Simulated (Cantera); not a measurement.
**Ignition delay**

Mixture: C2H4 : O2 : N2 = 1 : 1.58 : 5.94 (molar parts), equivalence ratio 1.9, at 34.0 bar, adiabatic and at constant pressure. Ignition delay is the time to a rise of 400 K.

Model: GRI-Mech 3.0 (53 species, 325 reactions), integrated in Cantera. GRI-Mech 3.0 was tuned for natural gas; its chemistry of ethylene as a main component is partial and can be far from experiment. The pressure lies above the range GRI-Mech 3.0 was tuned for (to about 10 atm).

```json
[
 {"T0 (K)": "1248", "delay (ms)": "0.319"},
 {"T0 (K)": "1323", "delay (ms)": "0.0715"},
 {"T0 (K)": "1398", "delay (ms)": "0.0181"},
 {"T0 (K)": "1473", "delay (ms)": "0.00555"},
 {"T0 (K)": "1548", "delay (ms)": "0.00217"},
 {"T0 (K)": "1623", "delay (ms)": "0.00113"},
 {"T0 (K)": "1698", "delay (ms)": "0.000716"},
 {"T0 (K)": "1773", "delay (ms)": "0.000508"},
 {"T0 (K)": "1848", "delay (ms)": "0.000387"},
 {"T0 (K)": "1923", "delay (ms)": "0.000308"}
]
```

```
Property                                                Value
--------------------------------------------------  ---------
apparent activation energy between 1773 and 1923 K  95 kJ/mol
```
